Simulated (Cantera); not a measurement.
Source: NASA polynomial tables (part measured, part estimated), evaluated in Cantera. Values are per mole of reaction as written; species without (g) are pure solids or liquids, kept so even where they would boil at 1 bar.

### Question
Between 1573 and 2248 K, where is each reaction favourable under standard conditions?
- 6 CH₃(g) → 4 CH₄(g) + C₂H₂(g)
- CCl₄(g) + CH₂Cl₂(g) → 2 CHCl₃(g)

### Answer
- 6 CH₃(g) → 4 CH₄(g) + C₂H₂(g): ΔG° is -581 kJ at 1573 K and -426 kJ at 2248 K; it stays negative (K > 1). ΔH° is -925 kJ and ΔS° -222 J/K at 2248 K.
- CCl₄(g) + CH₂Cl₂(g) → 2 CHCl₃(g): ΔG° is -29 kJ at 1573 K and -35 kJ at 2248 K; it stays negative (K > 1). ΔH° is -16 kJ and ΔS° 8 J/K at 2248 K.
